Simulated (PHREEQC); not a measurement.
Make-up at 25 °C: 9.7 mmol/kgw HF, 0.032 mmol/kgw NaF and 0.0027 mmol/kgw H4SiO4. Closed to the air; pH follows from the charge balance.

Equilibrium calculation in PHREEQC: ion-association model, wateq4f.dat.

Q: Give the saturation index SI = log(IAP/K) of Chalcedony (SiO2), Quartz (SiO2), before anything precipitates. Which could form?

A: Chalcedony -5.65; Quartz -5.22. All of them are undersaturated. (pH 2.66.)

SiF6-2 is the database's only silicon fluoride.
